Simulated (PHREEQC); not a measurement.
Part of a PHREEQC output (ion-association model, phreeqc.dat) (species under 1e-09 mol/kgw left out):

```
Initial solution 1.

-----------------------------Solution composition------------------------------

	Elements           Molality       Moles

	Cl                4.500e-03   4.500e-03
	K                 2.145e-01   2.145e-01
	Na                5.600e-02   5.600e-02
	P                 2.100e-01   2.100e-01
	S(6)              2.800e-02   2.800e-02

----------------------------Description of solution----------------------------

                                       pH  =   4.417      Charge balance
                                       pe  =   4.000
    Specific Conductance (µS/cm,  80°C)  = 50350
                        Density (g/cm³)  =   0.99430
                               Volume (L)  =   1.03881
                        Activity of water  =   0.991
                 Ionic strength (mol/kgw)  =   2.754e-01
                       Mass of water (kg)  =   1.000e+00
                 Total alkalinity (eq/kg)  =  -3.757e-11
                       Temperature (°C)  =  80.00
                  Electrical balance (eq)  =  -3.736e-11
 Percent error, 100*(Cat-|An|)/(Cat+|An|)  =  -0.00
                               Iterations  =  11
                                  Total H  = 1.114324e+02
                                  Total O  = 5.645822e+01

----------------------------Distribution of species----------------------------

                                               Log       Log       Log    mole V
   Species          Molality    Activity  Molality  Activity     Gamma  cm³/mol

   H+              4.998e-05   3.832e-05    -4.301    -4.417    -0.115      0.00
   OH-             1.021e-08   6.670e-09    -7.991    -8.176    -0.185     -3.56
   H2O             5.551e+01   9.915e-01     1.744    -0.004     0.000     18.54
Cl            4.500e-03
   Cl-             4.500e-03   2.989e-03    -2.347    -2.524    -0.178     18.10
K             2.145e-01
   K+              2.036e-01   1.343e-01    -0.691    -0.872    -0.181     10.46
   KSO4-           1.078e-02   7.579e-03    -1.967    -2.120    -0.153     34.66
   KHPO4-          1.140e-04   8.015e-05    -3.943    -4.096    -0.153     36.64
Na            5.600e-02
   Na+             5.465e-02   3.858e-02    -1.262    -1.414    -0.151      0.65
   NaSO4-          1.319e-03   9.272e-04    -2.880    -3.033    -0.153     14.53
   NaHPO4-         3.275e-05   2.302e-05    -4.485    -4.638    -0.153     67.04
P             2.100e-01
   H2PO4-          2.072e-01   1.457e-01    -0.684    -0.837    -0.153     32.67
   H3PO4           1.342e-03   1.429e-03    -2.872    -2.845     0.028     49.08
   HPO4-2          1.322e-03   3.061e-04    -2.879    -3.514    -0.635      5.88
   KHPO4-          1.140e-04   8.015e-05    -3.943    -4.096    -0.153     36.64
   NaHPO4-         3.275e-05   2.302e-05    -4.485    -4.638    -0.153     67.04
S(6)          2.800e-02
   SO4-2           1.582e-02   3.573e-03    -1.801    -2.447    -0.646     18.14
   KSO4-           1.078e-02   7.579e-03    -1.967    -2.120    -0.153     34.66
   NaSO4-          1.319e-03   9.272e-04    -2.880    -3.033    -0.153     14.53
   HSO4-           7.694e-05   5.455e-05    -4.114    -4.263    -0.149     42.01

------------------------------Saturation indices-------------------------------

  Phase               SI** log IAP   log K(353 K,   1 atm)

  H2(g)           -17.06    -20.18   -3.13  H2
  H2O(g)           -0.34     -0.00    0.33  H2O
  Halite           -5.55     -3.94    1.61  NaCl
  O2(g)           -33.93    -37.03   -3.11  O2
  Sylvite          -4.53     -3.40    1.13  KCl

**For a gas, SI = log10(fugacity). Fugacity = pressure * phi / 1 atm.
  For ideal gases, phi = 1.
```

What share of the S does its main species hold, and what mean charge does dissolved S carry?

SO4-2 holds 57 % of the S; over all its species the charge per S is -1.57.

Precipitation was switched off in this run. Complexes and solids missing from the database can't appear. Constants without temperature data keep their 25 °C values here. Rows of some solids may be left out of the saturation table. The pe isn't typed and stays at its default of 4, so the indices of metals, sulfur and redox gases mean little. Solids whose constants lack an enthalpy keep their 25 °C log K in the table.
